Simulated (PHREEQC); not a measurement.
PHREEQC input (ion-association model, phreeqc.dat):

```
SOLUTION 1
  temp 25
  units mmol/kgw
  pH 7 charge
  Cl 6.8
  Na 6.8
END
USE solution 1
INCREMENTAL_REACTIONS true
KINETICS 1
  Pyrite
    -m0 0.91
    -parms 1.7 0.67 0.5 -0.11
  -steps 700 410 650 1030 1630 2580 4100 6500 10300 16300 25800 41000 65000 103000 163000 258000
  -cvode true
EQUILIBRIUM_PHASES 1
  O2(g) -0.68 10
SELECTED_OUTPUT 1
  -reset false
  -pH true
  -pe true
  -ionic_strength true
  -water true
  -kinetic_reactants Pyrite
  -totals Cl Fe Na S Fe(2) Fe(3) S(-2) S(6)
  -molalities H+ Na+ Fe+2 Cl- SO4-2 OH- O2 HSO4- S-2 HS-
    H2S NaOH NaSO4- FeOH+ Fe(OH)3- FeCl+ FeSO4 FeHSO4+ Fe(HS)2 Fe(HS)3-
    Fe+3 FeOH+2 Fe(OH)2+ Fe(OH)3 Fe(OH)4- Fe(OH)2 Fe2(OH)2+4 Fe3(OH)4+5 FeCl+2 FeCl2+
    FeCl3 FeSO4+ FeHSO4+2 Fe(SO4)2-
  -saturation_indices Pyrite Hematite Halite
PRINT
  -reset false
END
```

Selected output (columns that matter, 16 of 16 rows; time (s) added in front):

```
time (s)	pH	mu	Cl	Fe	Na	S	m_H+	m_Na+	m_Cl-	si_Pyrite	si_Hematite	si_Halite	k_Pyrite	dk_Pyrite
700	4.5071	0.0068699	0.0068	1.1643e-05	0.0068	2.3287e-05	3.3638e-05	0.0067995	0.0068	-233.06	14.317	-5.9809	0.90999	-1.1643e-05
1110	4.3346	0.0069067	0.0068	1.7634e-05	0.0068	3.5268e-05	5.0057e-05	0.0067992	0.0068	-232.03	14.288	-5.9811	0.90998	-5.9907e-06
1760	4.1644	0.0069631	0.0068	2.6723e-05	0.0068	5.3447e-05	7.4087e-05	0.0067988	0.0068	-231.01	14.245	-5.9814	0.90997	-9.0895e-06
2790	3.9972	0.0070501	0.0068	4.0526e-05	0.0068	8.1053e-05	0.00010891	0.0067981	0.0068	-230.02	14.185	-5.9818	0.90996	-1.3803e-05
4420	3.8339	0.0071838	0.0068	6.1468e-05	0.0068	0.00012294	0.00015873	0.0067972	0.0067999	-229.05	14.105	-5.9825	0.90994	-2.0942e-05
7000	3.6751	0.0073884	0.0068	9.3283e-05	0.0068	0.00018657	0.00022904	0.0067958	0.0067998	-228.12	13.999	-5.9836	0.90991	-3.1815e-05
11100	3.5213	0.0076984	0.0068	0.00014187	0.0068	0.00028374	0.00032676	0.0067937	0.0067994	-227.22	13.863	-5.9852	0.90986	-4.8585e-05
17600	3.3747	0.0081553	0.0068	0.000216	0.0068	0.00043201	0.00045882	0.0067908	0.0067986	-226.39	13.693	-5.9875	0.90978	-7.4136e-05
27900	3.2366	0.0088035	0.0068001	0.00032929	0.0068001	0.00065857	0.00063216	0.0067869	0.006797	-225.63	13.484	-5.9907	0.90967	-0.00011328
44200	3.1069	0.0096869	0.0068001	0.0005025	0.0068001	0.001005	0.00085493	0.0067817	0.0067945	-224.95	13.231	-5.9948	0.9095	-0.00017321
70000	2.9831	0.010859	0.0068001	0.00076785	0.0068001	0.0015357	0.0011416	0.006775	0.0067907	-224.34	12.923	-6	0.90923	-0.00026534
111000	2.8608	0.012406	0.0068001	0.0011762	0.0068001	0.0023525	0.0015203	0.0067665	0.0067857	-223.78	12.549	-6.0064	0.90882	-0.00040838
176000	2.7364	0.014467	0.0068002	0.0018031	0.0068002	0.0036061	0.0020362	0.0067557	0.0067796	-223.27	12.096	-6.0142	0.9082	-0.00062681
279000	2.6075	0.017275	0.0068002	0.0027635	0.0068002	0.0055269	0.0027593	0.0067419	0.0067724	-222.78	11.563	-6.0237	0.90724	-0.00096034
442000	2.4737	0.021197	0.0068003	0.0042303	0.0068003	0.0084607	0.0037866	0.0067243	0.0067643	-222.31	10.958	-6.0354	0.90577	-0.0014668
700000	2.3367	0.026773	0.0068004	0.0064673	0.0068004	0.012935	0.0052427	0.0067023	0.0067551	-221.87	10.306	-6.0498	0.90353	-0.0022367
```

Along this series the solution becomes supersaturated in solids that the run did not let form, among them Hematite. Species that the database lacks are ignored.
